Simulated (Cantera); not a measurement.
Charge: 1 mol Ti(NMe2)4, 10 mol H2, 0.2 mol NH3, equilibrated at 2.70 mbar.

Method: chemical equilibrium by Gibbs-energy minimisation in Cantera with the NASA 1993 tables (ideal gas, pure condensed phases). Candidate condensed phases: C, C6H6, C7H8, C8H18, Ti, TiC, TiN; 93 gas species. The feed counts by its element totals alone. TiC: taken at fixed stoichiometry. Rates play no part.

Question: At 1825 K, list the 6 most abundant gas species with their mole fractions, and the condensed phases.

Answer: H2 0.905, N2 0.0847, H 0.00806, HCN 0.00192, C2H2 (acetylene) 0.000194, HNC 7.69e-5. Condensed: C(graphite) + TiC(s).
